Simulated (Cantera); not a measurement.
# Dilute partial oxidation

An isothermal, constant-pressure homogeneous reactor starts with 1.53 % C₂H₄, 2.68 % O₂, 95.8 % N₂, at 1075 K and 100000 Pa.

Computed with Cantera and GRI-Mech 3.0 (53 species, 325 reactions). GRI-Mech 3.0 was tuned for natural gas; its chemistry of ethylene as a main component is partial and can be far from experiment. The temperature is held fixed by assumption; the heat of reaction is taken as removed at once.

```tsv
t (s)	x C₂H₄	x O₂	x CH₃	x H₂O₂	x HCO	x NO₂	x H₂O
2.00e-5	0.0153	0.0268	<1e-12	<1e-12	<1e-12	<1e-12	<1e-12
5.92e-5	0.0153	0.0268	<1e-12	<1e-12	<1e-12	<1e-12	<1e-12
0.000175	0.0153	0.0268	<1e-12	<1e-12	<1e-12	<1e-12	<1e-12
0.000520	0.0153	0.0268	<1e-12	<1e-12	<1e-12	<1e-12	<1e-12
0.00154	0.0153	0.0268	<1e-12	<1e-12	<1e-12	<1e-12	<1e-12
0.00456	0.0153	0.0268	3.57e-12	<1e-12	<1e-12	<1e-12	4.77e-12
0.0135	0.0153	0.0268	6.53e-11	<1e-12	<1e-12	<1e-12	1.22e-10
0.0400	0.00748	0.0148	2.93e-5	0.000141	9.42e-7	5.21e-11	0.00926
0.118	0.00114	0.00236	5.38e-6	1.64e-7	1.15e-8	1.18e-11	0.0188
0.351	0.000475	0.000876	2.18e-6	1.37e-8	1.66e-9	3.98e-12	0.0197
1.04	0.000253	0.000316	8.53e-7	2.05e-9	2.87e-10	1.46e-12	0.0199
3.08	0.000168	0.000107	3.10e-7	3.20e-10	6.35e-11	<1e-12	0.0199
9.12	0.000131	3.48e-5	1.07e-7	4.30e-11	1.77e-11	<1e-12	0.0198
27.0	0.000116	1.09e-5	3.74e-8	5.23e-12	5.76e-12	<1e-12	0.0196
80.0	0.000109	2.98e-6	1.52e-8	<1e-12	2.31e-12	<1e-12	0.0195
```
x: mole fraction; the columns are a selection and need not sum to one.

Equilibrium at this temperature and pressure: C₂H₄ <1e-12, O₂ <1e-12, CH₃ <1e-12, H₂O₂ <1e-12, HCO <1e-12, NO₂ <1e-12, H₂O 0.0110 (gas phase only).
